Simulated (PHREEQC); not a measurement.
A made-up water analysis in mg/L, 20 °C, pH 5.94, pe 1.2: Na 3.89; K 0.129; Ca 8.63; Mg 0.793; Cl 12.2; S(6) as SO4 1.13; Alkalinity as HCO3 19.1; F 0.00258; Fe(2) 0.176; Ba 2.52.

Valence states are taken as typed.

Model: ion-association model, wateq4f.dat, run in PHREEQC.

Each row changes one thing in this solution. This is a speciation only: nothing precipitates in the calculation.

```tsv
case	CO2 (mol/kgw)	MgHCO3+ (mol/kgw)	MgSO4 (mol/kgw)	BaHCO3+ (mol/kgw)	CO3-2 (mol/kgw)	CaCO3 (mol/kgw)	SI of Barite (BaSO4)	SI of Siderite (FeCO3)
as made	0.000837	1.02e-7	5.71e-8	4.07e-8	1.27e-8	3.17e-9	+0.25	-2.67
Mg from 0.793 to 2.38 mg/L	0.000835	3.03e-7	1.67e-7	4.04e-8	1.28e-8	3.13e-9	+0.23	-2.67
temperature from 20 to 15 °C at the same typed pH	0.000912	1.01e-7	5.01e-8	3.49e-8	1.13e-8	2.62e-9	+0.34	-2.75
pH from 5.94 to 5.64 at the same alkalinity	0.00168	1.02e-7	5.71e-8	4.09e-8	6.41e-9	1.59e-9	+0.25	-2.97
pH from 5.94 to 6.44 at the same alkalinity	0.000264	1.02e-7	5.71e-8	4.06e-8	4.02e-8	9.99e-9	+0.25	-2.17
```

Some of these states are supersaturated (in Barite, for instance). Fluoro complexes past AlF4- and FeF3 are missing from the database.
